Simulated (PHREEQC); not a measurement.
Part of a PHREEQC output (ion-association model, wateq4f.dat) (species under 1e-09 mol/kgw left out):

```
Initial solution 1.

-----------------------------Solution composition------------------------------

	Elements           Molality       Moles

	F                 2.559e-01   2.559e-01
	Na                5.900e-03   5.900e-03

----------------------------Description of solution----------------------------

                                       pH  =   2.018      Charge balance
                                       pe  =   4.000
                        Activity of water  =   0.996
                 Ionic strength (mol/kgw)  =   1.657e-02
                       Mass of water (kg)  =   1.000e+00
                 Total alkalinity (eq/kg)  =  -2.500e-01
                       Temperature (°C)  =  25.00
                  Electrical balance (eq)  =  -1.852e-11
 Percent error, 100*(Cat-|An|)/(Cat+|An|)  =  -0.00
                               Iterations  =   9
                                  Total H  = 1.112624e+02
                                  Total O  = 5.550622e+01

----------------------------Distribution of species----------------------------

                                               Log       Log       Log    mole V
   Species          Molality    Activity  Molality  Activity     Gamma  cm³/mol

   H+              1.069e-02   9.585e-03    -1.971    -2.018    -0.048      0.00
   H2O             5.551e+01   9.963e-01     1.744    -0.002     0.000     18.07
F             2.559e-01
   HF              1.363e-01   1.369e-01    -0.865    -0.864     0.002     (0)
   H2F2            4.863e-02   4.882e-02    -1.313    -1.311     0.002     (0)
   F-              1.086e-02   9.522e-03    -1.964    -2.021    -0.057     (0)
   HF2-            5.704e-03   5.000e-03    -2.244    -2.301    -0.057     (0)
   NaF             2.824e-05   2.835e-05    -4.549    -4.547     0.002     (0)
Na            5.900e-03
   Na+             5.872e-03   5.174e-03    -2.231    -2.286    -0.055     (0)
   NaF             2.824e-05   2.835e-05    -4.549    -4.547     0.002     (0)

------------------------------Saturation indices-------------------------------

  Phase               SI** log IAP   log K(298 K,   1 atm)

  H2(g)           -12.04    -15.19   -3.15  H2
  H2O(g)           -1.51     -0.00    1.51  H2O
  O2(g)           -59.12    -62.01   -2.89  O2

**For a gas, SI = log10(fugacity). Fugacity = pressure * phi / 1 atm.
  For ideal gases, phi = 1.
```

Q: What share of the F does its main species hold, and what mean charge does dissolved F carry?

A: HF holds 53 % of the F; over all its species the charge per F is -0.06.

No solid was allowed to form. Complexes and solids missing from the database can't appear. wateq4f.dat counts part of the HF as a dimer, H2F2, which phreeqc.dat doesn't know; its constant is uncertain. Rows of some solids may be left out of the saturation table. The pe isn't typed and stays at its default of 4, so the indices of metals, sulfur and redox gases mean little.
